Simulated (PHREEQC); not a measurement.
PHREEQC input (ion-association model, phreeqc.dat):

```
SOLUTION 1
  temp 25
  units mmol/kgw
  pH 7 charge
  N(5) 1.3
  Cl 0.3
  Na 0.3
  S(6) 0.49
  Mn(2) 0.49
END
```

Output:

```
Initial solution 1.

-----------------------------Solution composition------------------------------

	Elements           Molality       Moles

	Cl                3.000e-04   3.000e-04
	Mn(2)             4.900e-04   4.900e-04
	N(5)              1.300e-03   1.300e-03
	Na                3.000e-04   3.000e-04
	S(6)              4.900e-04   4.900e-04

----------------------------Description of solution----------------------------

                                       pH  =   2.925      Charge balance
                                       pe  =   4.000
    Specific Conductance (µS/cm,  25°C)  = 655
                        Density (g/cm³)  =   0.99717
                               Volume (L)  =   1.00301
                        Activity of water  =   1.000
                 Ionic strength (mol/kgw)  =   3.390e-03
                       Mass of water (kg)  =   1.000e+00
                 Total alkalinity (eq/kg)  =  -1.300e-03
                       Temperature (°C)  =  25.00
                  Electrical balance (eq)  =  -6.129e-15
 Percent error, 100*(Cat-|An|)/(Cat+|An|)  =  -0.00
                               Iterations  =   6
                                  Total H  = 1.110137e+02
                                  Total O  = 5.551208e+01

----------------------------Distribution of species----------------------------

                                               Log       Log       Log    mole V
   Species          Molality    Activity  Molality  Activity     Gamma  cm³/mol

   H+              1.259e-03   1.188e-03    -2.900    -2.925    -0.025      0.00
   OH-             9.085e-12   8.521e-12   -11.042   -11.070    -0.028     -4.08
   H2O             5.551e+01   9.999e-01     1.744    -0.000     0.000     18.07
Cl            3.000e-04
   Cl-             2.996e-04   2.810e-04    -3.524    -3.551    -0.028     18.10
   MnCl+           4.462e-07   4.192e-07    -6.351    -6.378    -0.027     -3.07
   MnCl2           5.138e-11   5.142e-11   -10.289   -10.289     0.000     85.89
   MnCl3-          4.237e-15   3.980e-15   -14.373   -14.400    -0.027     43.38
H(0)          1.996e-17
   H2              9.979e-18   9.987e-18   -17.001   -17.001     0.000     28.61
Mn(2)         4.900e-04
   Mn+2            4.679e-04   3.661e-04    -3.330    -3.436    -0.107    -20.46
   MnSO4           2.163e-05   2.165e-05    -4.665    -4.665     0.000     22.54
   MnCl+           4.462e-07   4.192e-07    -6.351    -6.378    -0.027     -3.07
   Mn(NO3)2        2.163e-09   2.164e-09    -8.665    -8.665     0.000     41.04
   MnCl2           5.138e-11   5.142e-11   -10.289   -10.289     0.000     85.89
   MnOH+           8.433e-12   7.923e-12   -11.074   -11.101    -0.027     (0)
   MnCl3-          4.237e-15   3.980e-15   -14.373   -14.400    -0.027     43.38
   Mn(OH)3-        3.685e-30   3.462e-30   -29.434   -29.461    -0.027     (0)
N(5)          1.300e-03
   NO3-            1.300e-03   1.219e-03    -2.886    -2.914    -0.028     29.51
   Mn(NO3)2        2.163e-09   2.164e-09    -8.665    -8.665     0.000     41.04
Na            3.000e-04
   Na+             2.995e-04   2.813e-04    -3.524    -3.551    -0.027     -1.44
   NaSO4-          4.987e-07   4.688e-07    -6.302    -6.329    -0.027     13.96
   NaOH            2.395e-25   2.397e-25   -24.621   -24.620     0.000     (0)
O(0)          0.000e+00
   O2              0.000e+00   0.000e+00   -58.379   -58.379     0.000     30.40
S(6)          4.900e-04
   SO4-2           4.270e-04   3.325e-04    -3.370    -3.478    -0.109     14.61
   HSO4-           4.091e-05   3.840e-05    -4.388    -4.416    -0.028     40.30
   MnSO4           2.163e-05   2.165e-05    -4.665    -4.665     0.000     22.54
   NaSO4-          4.987e-07   4.688e-07    -6.302    -6.329    -0.027     13.96

------------------------------Saturation indices-------------------------------

  Phase               SI** log IAP   log K(298 K,   1 atm)

  H2(g)           -13.90    -17.00   -3.10  H2
  H2O(g)           -1.50     -0.00    1.50  H2O
  Halite           -8.67     -7.10    1.57  NaCl
  Hausmannite     -39.94     21.09   61.03  Mn3O4
  Manganite       -16.00      9.34   25.34  MnOOH
  O2(g)           -55.49    -58.38   -2.89  O2
  Pyrochroite     -12.79      2.41   15.20  Mn(OH)2
  Pyrolusite      -25.12     16.26   41.38  MnO2:H2O

**For a gas, SI = log10(fugacity). Fugacity = pressure * phi / 1 atm.
  For ideal gases, phi = 1.
```

This is a speciation only: nothing precipitates in the calculation. Rows of some solids may be left out of the saturation table. The pe isn't typed and stays at its default of 4, so the indices of metals, sulfur and redox gases mean little.
